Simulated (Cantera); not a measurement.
A closed system holds: 1 mol Si, 1.7 mol H2O, 3.3 mol H2.

Method: chemical equilibrium by Gibbs-energy minimisation in Cantera with the NASA 1993 tables (ideal gas, pure condensed phases). Candidate condensed phases: H2O, Si, SiO2; 18 gas species. Mutual solubility and eutectic melting of coexisting phases are not modelled. The tables hold silica as quartz up to 1696 K and as liquid above; real silica turns to tridymite and cristobalite and melts near 1996 K. Gases not in the tables: Si(OH)4. Rates play no part.

Question: What condenses at these points (T in K, P in Pa): (1100, 3000000); (1550, 240000); (1475, 120); (1625, 35); (950, 19000)?

Answer: 
```
T (K)  P in Pa  condensed phases  Si condensed (%)
-----  -------  ----------------  ----------------
1100   3000000         Si + SiO2             100.0
1550    240000         Si + SiO2              99.7
1475       120              SiO2              70.0
1625        35              SiO2              68.8
950      19000         Si + SiO2             100.0
```
